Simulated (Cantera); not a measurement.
Predominance diagram of Ti at 652 °C against the partial pressures of O2 and N2 (log10, bar). Cantera with NASA thermochemical tables; ideal gases at 1 bar, condensed phases pure. Candidates: Ti(α), TiN(s), TiO(s), TiO2(rutile), Ti2O3(s), Ti3O5(s), Ti4O7(s). Only these pure phases compete in this equilibrium. TiN, TiO: taken at fixed stoichiometry. Not in the tables: Magnéli phases beyond Ti4O7, Ti2N.

Question: Which phase is stable at these pairs, and which metal-bearing vapour leads over it? (-32.5, -16); (-28.3, -13.3); (-34.5, -18.7); (-22, -5.3); (-9.5, -16); (1, -18.7); (-36.6, -16)

Answer: 
```csv
log p(O2),log p(N2),phase,chief vapour,log p (bar)
-32.5,-16,Ti4O7(s),TiO2,-25.6
-28.3,-13.3,TiO2(rutile),TiO2,-25.5
-34.5,-18.7,Ti2O3(s),TiO,-25.0
-22,-5.3,TiO2(rutile),TiO2,-25.5
-9.5,-16,TiO2(rutile),TiO2,-25.5
1,-18.7,TiO2(rutile),TiO2,-25.5
-36.6,-16,Ti2O3(s),TiO,-24.5
```
